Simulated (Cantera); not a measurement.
An isothermal, constant-pressure homogeneous reactor starts with 0.415 % C₂H₄, 0.771 % O₂, 98.8 % N₂, equivalence ratio 1.6, at 1148 K and 2.76 atm.

Model: GRI-Mech 3.0 (53 species, 325 reactions), integrated in Cantera. GRI-Mech 3.0 was tuned for natural gas; its chemistry of ethylene as a main component is partial and can be far from experiment.

x: mole fraction; the columns are a selection and need not sum to one.

```tsv
t (s)	x C₂H₄	x O₂	x NO	x CH₂CO	x HO₂
0.000400	0.00415	0.00771	<1e-12	2.90e-11	4.09e-11
0.00120	0.00415	0.00771	<1e-12	2.51e-9	3.53e-9
0.00361	0.00212	0.00516	1.42e-9	0.000340	1.23e-5
0.0109	0.000809	0.00274	1.92e-9	0.000127	3.25e-6
0.0326	…	…	2.04e-9	…	…
0.0981	…	…	1.98e-9	…	…
0.295	3.18e-5	0.000256	1.69e-9	2.40e-6	1.35e-7
0.886	1.69e-5	8.79e-5	1.31e-9	9.47e-7	2.83e-8
2.66	1.02e-5	2.84e-5	9.69e-10	3.73e-7	4.29e-9
8.00	6.96e-6	8.78e-6	6.97e-10	1.22e-7	5.28e-10
```

Problem. Complete the blanks.

Solution. 
- 0.0326, x C₂H₄: 0.000281
- 0.0326, x O₂: 0.00144
- 0.0326, x CH₂CO: 3.42e-5
- 0.0326, x HO₂: 1.23e-6
- 0.0981, x C₂H₄: 8.32e-5
- 0.0981, x O₂: 0.000658
- 0.0981, x CH₂CO: 8.28e-6
- 0.0981, x HO₂: 4.52e-7
